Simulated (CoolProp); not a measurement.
The fluid at 293.15 K and 0.563 MPa expands adiabatically to 0.0947 MPa with isentropic efficiency 0.9. The same conditions are run with several fluids, on thermodynamics alone (safety and materials aside).

Model: reference Helmholtz-energy equation of state of each fluid (CHF3 (R23): Penoncello 2003; hydrogen sulfide: Lemmon 2006; C2F6 (R116): Lemmon 2006; sulfur hexafluoride: Guder 2009; carbonyl sulfide: Lemmon 2006), in CoolProp.

| fluid | work (kJ/kg) | final temperature (K) | final phase | final density (kg/m³) |
|---|---|---|---|---|
| CHF3 (R23) | 46.1 | 218.9 | gas | … |
| hydrogen sulfide | 90.3 | 211.5 | … | 1.93 |
| C2F6 (R116) | 25.3 | 254.4 | gas | … |
| sulfur hexafluoride | … | 250.3 | gas | 6.77 |
| carbonyl sulfide | … | 221.5 | … | … |

Question: Fill in the missing entries.

Answer: 
- CHF3 (R23), final density (kg/m³): 3.72
- hydrogen sulfide, final phase: two-phase, vapour fraction 0.970
- C2F6 (R116), final density (kg/m³): 6.28
- sulfur hexafluoride, work (kJ/kg): 23.6
- carbonyl sulfide, work (kJ/kg): 51.9
- carbonyl sulfide, final phase: two-phase, vapour fraction 0.964
- carbonyl sulfide, final density (kg/m³): 3.29
